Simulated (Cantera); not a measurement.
Feed: 1 mol CO, 0.91 mol NH3, at 10.0 mbar.

Cantera equilibrium calculation (NASA polynomials, part measured and part estimated; ideal gas, pure solids and liquids). Candidate condensed phases: C, C6H6, C7H8, C8H18, H2O; 169 gas species. Ions and electrons are included (thermal ionisation). Rates play no part.

Question: At 2727 °C, list the 6 most abundant gas species with their mole fractions, and the condensed phases.

Answer: H 0.511, CO 0.264, N2 0.120, H2 0.105, N 4.83e-5, O 1.76e-5. Condensed: gas only.
